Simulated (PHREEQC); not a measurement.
Part of a PHREEQC output (ion-association model, wateq4f.dat) (species under 1e-09 mol/kgw left out):

```
Initial solution 1.

-----------------------------Solution composition------------------------------

	Elements           Molality       Moles

	B                 9.600e-04   9.600e-04
	Cl                3.000e-03   3.000e-03
	Cu(2)             1.500e-03   1.500e-03
	F                 3.160e-03   3.160e-03

----------------------------Description of solution----------------------------

                                       pH  =   2.948      Charge balance
                                       pe  =   4.000
                        Activity of water  =   1.000
                 Ionic strength (mol/kgw)  =   5.660e-03
                       Mass of water (kg)  =   1.000e+00
                 Total alkalinity (eq/kg)  =  -3.160e-03
                       Temperature (°C)  =  20.00
                  Electrical balance (eq)  =   8.072e-15
 Percent error, 100*(Cat-|An|)/(Cat+|An|)  =   0.00
                               Iterations  =  14
                                  Total H  = 1.110174e+02
                                  Total O  = 5.550855e+01

----------------------------Distribution of species----------------------------

                                               Log       Log       Log    mole V
   Species          Molality    Activity  Molality  Activity     Gamma  cm³/mol

   H+              1.210e-03   1.126e-03    -2.917    -2.948    -0.031      0.00
   H2O             5.551e+01   9.998e-01     1.744    -0.000     0.000     18.05
B             9.600e-04
   H3BO3           7.442e-04   7.452e-04    -3.128    -3.128     0.001     (0)
   BF4-            1.496e-04   1.378e-04    -3.825    -3.861    -0.036     (0)
   BF3OH-          3.616e-05   3.329e-05    -4.442    -4.478    -0.036     (0)
   BF2(OH)2-       2.978e-05   2.742e-05    -4.526    -4.562    -0.036     (0)
   BF(OH)3-        2.736e-07   2.519e-07    -6.563    -6.599    -0.036     (0)
Cl            3.000e-03
   Cl-             2.993e-03   2.762e-03    -2.524    -2.559    -0.035     (0)
   CuCl+           6.821e-06   6.298e-06    -5.166    -5.201    -0.035     (0)
   CuCl2           8.830e-09   8.841e-09    -8.054    -8.053     0.001     (0)
Cu(2)         1.500e-03
   Cu+2            1.475e-03   1.087e-03    -2.831    -2.964    -0.133     (0)
   CuF+            1.831e-05   1.691e-05    -4.737    -4.772    -0.035     (0)
   CuCl+           6.821e-06   6.298e-06    -5.166    -5.201    -0.035     (0)
   CuOH+           1.045e-08   9.648e-09    -7.981    -8.016    -0.035     (0)
   CuCl2           8.830e-09   8.841e-09    -8.054    -8.053     0.001     (0)
F             3.160e-03
   HF              1.382e-03   1.384e-03    -2.859    -2.859     0.001     (0)
   F-              9.709e-04   8.957e-04    -3.013    -3.048    -0.035     (0)
   BF4-            1.496e-04   1.378e-04    -3.825    -3.861    -0.036     (0)
   BF3OH-          3.616e-05   3.329e-05    -4.442    -4.478    -0.036     (0)
   BF2(OH)2-       2.978e-05   2.742e-05    -4.526    -4.562    -0.036     (0)
   CuF+            1.831e-05   1.691e-05    -4.737    -4.772    -0.035     (0)
   H2F2            5.957e-06   5.965e-06    -5.225    -5.224     0.001     (0)
   HF2-            4.944e-06   4.561e-06    -5.306    -5.341    -0.035     (0)
   BF(OH)3-        2.736e-07   2.519e-07    -6.563    -6.599    -0.036     (0)

------------------------------Saturation indices-------------------------------

  Phase               SI** log IAP   log K(293 K,   1 atm)

  Atacamite        -7.22      0.36    7.57  Cu2(OH)3Cl
  Cu(OH)2          -5.90      2.93    8.83  Cu(OH)2
  CuF2             -8.61     -9.06   -0.45  CuF2
  CuF2:2H2O        -4.56     -9.06   -4.50  CuF2:2H2O
  H2(g)           -13.90    -17.02   -3.13  H2
  H2O(g)           -1.64     -0.00    1.64  H2O
  Melanothallite  -11.97     -8.08    3.88  CuCl2
  O2(g)           -57.12    -59.97   -2.85  O2
  Tenorite         -4.88      2.93    7.81  CuO

**For a gas, SI = log10(fugacity). Fugacity = pressure * phi / 1 atm.
  For ideal gases, phi = 1.
```

**Question.** What share of the F does its main species hold, and what mean charge does dissolved F carry?

**Answer.** HF holds 44 % of the F; over all its species the charge per F is -0.37.

No solid was allowed to form. Species that the database lacks are ignored. Real BF4- forms and hydrolyses slowly; the run takes it at equilibrium. Rows of some solids may be left out of the saturation table. The pe isn't typed and stays at its default of 4, so the indices of metals, sulfur and redox gases mean little.
